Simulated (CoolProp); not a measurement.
A single-stage vapour-compression cycle with the fluid: evaporating at 252.15 K (dew point), condensing at 292.15 K (bubble point), superheat 8 K, subcooling 2 K, compressor efficiency 0.6, no pressure losses. The same conditions are run with several fluids, on thermodynamics alone (safety and materials aside).

Values from CoolProp's reference Helmholtz-energy equation of state of each fluid (hydrogen chloride: Thol 2018; R142b: Lemmon 2006; R1234yf: Lemmon 2022; hydrogen sulfide: Lemmon 2006; R1132(E): Akasaka 2024; fluoroethane (R161): Wu 2012).

Q: Rank hydrogen chloride, R142b, R1234yf, hydrogen sulfide, R1132(E), fluoroethane (R161) by cooling COP, highest first.

A: R142b (3.31), fluoroethane (R161) (3.23), R1234yf (3.14), hydrogen sulfide (3.12), R1132(E) (3.10), hydrogen chloride (2.80)

| fluid | pressure ratio | discharge temperature (K) | refrigerating effect (kJ/kg) | volumetric capacity (kJ/m³) |
|---|---|---|---|---|
| hydrogen chloride | 2.88 | 390.1 | 289 | 8210 |
| R142b | 4.59 | 332.3 | 189 | 548 |
| R1234yf | 3.97 | 315.2 | 134 | 1080 |
| hydrogen sulfide | 3.29 | 398.1 | 425 | 3780 |
| R1132(E) | 3.54 | 342.6 | 218 | 2790 |
| fluoroethane (R161) | 3.82 | 348.6 | 335 | 1610 |
